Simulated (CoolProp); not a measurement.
The fluid at 293.15 K and 7.11 MPa flows at 0.6 m/s in a round tube of 6 mm bore and 0.25 µm roughness, fully developed (64/Re and Nu = 3.66 if laminar; Colebrook and Gnielinski if turbulent). The same conditions are run with several fluids, on thermodynamics alone (safety and materials aside).

Computed with CoolProp (reference Helmholtz-energy equation of state of each fluid (CHF3 (R23): Penoncello 2003; R13: Platzer 1990; R123: Younglove 1994; R404A: Lemmon 2003; isobutane: Bücker 2006)). The equations of Platzer and Polt are older, rougher fits. Blends and air are pseudo-pure fits.

```json
[
 {"fluid": "CHF3 (R23)", "Reynolds number": "43900", "Darcy friction factor": "0.0217", "pressure drop (Pa/m)": "619", "heat-transfer coefficient (W/(m² K))": "2050", "mass flow (kg/h)": "58.2"},
 {"fluid": "R13", "Reynolds number": "43200", "Darcy friction factor": "0.0217", "pressure drop (Pa/m)": "___", "heat-transfer coefficient (W/(m² K))": "1420", "mass flow (kg/h)": "65.9"},
 {"fluid": "R123", "Reynolds number": "___", "Darcy friction factor": "0.0301", "pressure drop (Pa/m)": "1350", "heat-transfer coefficient (W/(m² K))": "1100", "mass flow (kg/h)": "91.3"},
 {"fluid": "R404A", "Reynolds number": "___", "Darcy friction factor": "0.0245", "pressure drop (Pa/m)": "821", "heat-transfer coefficient (W/(m² K))": "1580", "mass flow (kg/h)": "68.1"},
 {"fluid": "isobutane", "Reynolds number": "___", "Darcy friction factor": "0.0298", "pressure drop (Pa/m)": "508", "heat-transfer coefficient (W/(m² K))": "1190", "mass flow (kg/h)": "34.8"}
]
```

Task: What belongs in the gaps?

Result: 
- R13, pressure drop (Pa/m): 703
- R123, Reynolds number: 11100
- R404A, Reynolds number: 25500
- isobutane, Reynolds number: 11600

Transport values come from each fluid's own correlations; those of R13 are estimates that may be off by 10 % or more.
